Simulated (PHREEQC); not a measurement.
Na2SO4 is added in steps, without added water, to 1 kg of water holding 0.057 mol/kgw NaAsO2, at 25 °C. The system is closed to oxygen. The system is closed to CO2. The run lets Arsenolite, Mirabilite precipitate or redissolve, and no other solid.

Base run: PHREEQC, ion-association model, wateq4f.dat. Each further column changes one thing. The table gives pH.

| Na2SO4 added (mol) | base | all activity coefficients set to 1 | Davies equation for every ion | Debye-Hückel limiting law |
|---|---|---|---|---|
| 0 | 10.85 | 10.95 | 10.85 | 10.82 |
| 0.01275 | 10.83 | 10.95 | 10.84 | 10.79 |
| 0.0255 | 10.82 | 10.95 | 10.83 | 10.76 |
| 0.03825 | 10.81 | 10.95 | 10.82 | 10.74 |
| 0.051 | 10.80 | 10.95 | 10.81 | 10.71 |
| 0.06375 | 10.79 | 10.95 | 10.81 | 10.69 |
| 0.0765 | 10.79 | 10.95 | 10.80 | 10.67 |
| 0.0935 | 10.78 | 10.95 | 10.80 | 10.65 |
| 0.1062 | 10.77 | 10.95 | 10.79 | 10.63 |
| 0.119 | 10.77 | 10.95 | 10.79 | 10.62 |
| 0.1318 | 10.77 | 10.95 | 10.79 | 10.60 |
| 0.1445 | 10.76 | 10.95 | 10.79 | 10.59 |
| 0.1573 | 10.76 | 10.95 | 10.79 | 10.57 |
| 0.17 | 10.76 | 10.95 | 10.79 | 10.56 |
